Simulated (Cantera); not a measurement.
A freely propagating, adiabatic, planar premixed flame of C2H4 : O2 : N2 = 1 : 2 : 7.52 (molar parts), equivalence ratio 1.5, unburnt at 675 K and 5.40 bar; unity-Lewis-number transport, grid criteria slope 0.08 and curve 0.16, no radiation.

Model: GRI-Mech 3.0 (53 species, 325 reactions), integrated in Cantera. GRI-Mech 3.0 was tuned for natural gas; its chemistry of ethylene as a main component is partial and can be far from experiment. Unity Lewis numbers drop preferential diffusion, which matters most where H2 and H carry the flame. Burning velocities carry a grid error of a few per cent, more on coarse grids.

x: mole fraction of selected species; z is measured from the peak of heat release.

```csv
z (mm),T (K),u (m/s),x C2H4,x O2,x O,x HO2,x CH2,x NO2
-0.159,675,1.73,0.0950,0.190,<1e-8,6.03e-7,<1e-8,<1e-8
-0.106,676,1.73,0.0950,0.190,<1e-8,6.04e-6,<1e-8,1.52e-8
-0.0795,680,1.74,0.0947,0.189,<1e-8,2.52e-5,<1e-8,6.39e-8
-0.0530,710,1.82,0.0927,0.186,___,0.000147,<1e-8,3.77e-7
-0.0265,982,2.56,0.0734,0.155,___,0.000845,1.49e-7,1.69e-6
-0.0132,1373,3.67,0.0444,0.109,___,0.000980,1.03e-5,8.28e-7
0,1785,4.93,0.0156,0.0606,___,0.000346,8.42e-5,1.26e-7
0.0132,2070,5.82,0.00284,0.0291,___,6.38e-5,0.000164,2.03e-8
0.0265,2228,6.30,0.000283,0.0128,___,1.58e-5,0.000119,1.04e-8
0.0530,2333,6.60,1.57e-6,0.00285,___,2.88e-6,1.88e-5,1.09e-8
0.106,2376,6.71,<1e-8,0.000703,___,9.40e-7,3.79e-7,1.17e-8
0.212,2409,6.79,<1e-8,0.000324,___,4.47e-7,<1e-8,1.04e-8
0.424,2436,6.85,<1e-8,0.000141,___,1.79e-7,<1e-8,<1e-8
```

What belongs in the gaps?


- -0.0530, x O: 4.10e-8
- -0.0265, x O: 3.65e-6
- -0.0132, x O: 9.11e-5
- 0, x O: 0.000365
- 0.0132, x O: 0.000591
- 0.0265, x O: 0.000762
- 0.0530, x O: 0.000839
- 0.106, x O: 0.000589
- 0.212, x O: 0.000303
- 0.424, x O: 0.000132
